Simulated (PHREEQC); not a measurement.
0.13 mol of Quartz (SiO2) reacts with 1 kg of water at 25 °C by the database's rate law, with 7.8 m² per mol, salt factor 1. Oxygen is held at 0.21 atm. CO2 is held at log p = -2.5 (atm). Precipitation was switched off in this run.

All values are PHREEQC results (ion-association model, phreeqc.dat), not measurements.

**Question.** Predict SI of Quartz at time (s) = 1250000, 1.25e7, 1.88e7.

**Answer.** 
```tsv
time (s)	SI of Quartz
1250000	-3.61
1.25e7	-2.61
1.88e7	-2.43
```
